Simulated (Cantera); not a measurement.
A freely propagating, adiabatic, planar premixed flame of C2H4 : O2 : N2 = 1 : 2.5 : 9.4 (molar parts), unburnt at 575 K and 0.920 bar; unity-Lewis-number transport, grid criteria slope 0.08 and curve 0.16, no radiation.

Cantera simulation using GRI-Mech 3.0 (53 species, 325 reactions); the numbers are that mechanism's predictions, not measurements. GRI-Mech 3.0 was tuned for natural gas; its chemistry of ethylene as a main component is partial and can be far from experiment. Unity Lewis numbers drop preferential diffusion, which matters most where H2 and H carry the flame. Burning velocities carry a grid error of a few per cent, more on coarse grids.

x: mole fraction of selected species; z is measured from the peak of heat release.

```json
[
 {"z (mm)": "-0.796", "T (K)": "575", "u (m/s)": "1.79", "x C2H4": "0.0775", "x O2": "0.194", "x C2H": "<1e-8", "x CH3": "<1e-8", "x CO": "2.89e-6", "x H2O2": "3.41e-8"},
 {"z (mm)": "-0.531", "T (K)": "576", "u (m/s)": "1.80", "x C2H4": "0.0775", "x O2": "0.194", "x C2H": "<1e-8", "x CH3": "3.13e-8", "x CO": "5.12e-5", "x H2O2": "6.02e-7"},
 {"z (mm)": "-0.398", "T (K)": "579", "u (m/s)": "1.81", "x C2H4": "0.0773", "x O2": "0.193", "x C2H": "<1e-8", "x CH3": "1.65e-7", "x CO": "0.000285", "x H2O2": "3.30e-6"},
 {"z (mm)": "-0.265", "T (K)": "610", "u (m/s)": "1.91", "x C2H4": "0.0755", "x O2": "0.190", "x C2H": "<1e-8", "x CH3": "1.32e-6", "x CO": "0.00246", "x H2O2": "2.52e-5"},
 {"z (mm)": "-0.133", "T (K)": "…", "u (m/s)": "3.09", "x C2H4": "0.0541", "x O2": "0.152", "x C2H": "<1e-8", "x CH3": "0.000191", "x CO": "0.0284", "x H2O2": "0.000128"},
 {"z (mm)": "-0.0664", "T (K)": "…", "u (m/s)": "4.67", "x C2H4": "0.0255", "x O2": "0.101", "x C2H": "7.14e-7", "x CH3": "0.000956", "x CO": "0.0637", "x H2O2": "5.02e-5"},
 {"z (mm)": "0", "T (K)": "…", "u (m/s)": "6.11", "x C2H4": "0.00499", "x O2": "0.0543", "x C2H": "9.74e-6", "x CH3": "0.000869", "x CO": "0.0919", "x H2O2": "1.04e-6"},
 {"z (mm)": "0.0664", "T (K)": "2014", "u (m/s)": "6.80", "x C2H4": "0.000334", "x O2": "0.0294", "x C2H": "8.01e-6", "x CH3": "0.000207", "x CO": "0.0980", "x H2O2": "2.45e-7"},
 {"z (mm)": "0.133", "T (K)": "2067", "u (m/s)": "6.98", "x C2H4": "1.06e-5", "x O2": "0.0201", "x C2H": "1.01e-6", "x CH3": "1.98e-5", "x CO": "0.0922", "x H2O2": "1.73e-7"},
 {"z (mm)": "0.265", "T (K)": "2106", "u (m/s)": "7.10", "x C2H4": "<1e-8", "x O2": "0.0153", "x C2H": "<1e-8", "x CH3": "1.13e-7", "x CO": "0.0828", "x H2O2": "1.53e-7"},
 {"z (mm)": "0.531", "T (K)": "2155", "u (m/s)": "7.24", "x C2H4": "<1e-8", "x O2": "0.0130", "x C2H": "<1e-8", "x CH3": "<1e-8", "x CO": "0.0777", "x H2O2": "1.29e-7"},
 {"z (mm)": "1.06", "T (K)": "2221", "u (m/s)": "7.42", "x C2H4": "<1e-8", "x O2": "0.0112", "x C2H": "<1e-8", "x CH3": "<1e-8", "x CO": "0.0758", "x H2O2": "1.04e-7"},
 {"z (mm)": "2.12", "T (K)": "2303", "u (m/s)": "7.65", "x C2H4": "<1e-8", "x O2": "0.00899", "x C2H": "<1e-8", "x CH3": "<1e-8", "x CO": "0.0736", "x H2O2": "8.12e-8"}
]
```

Q: What belongs in the gaps?

A: 
- -0.133, T (K): 970
- -0.0664, T (K): 1428
- 0, T (K): 1824
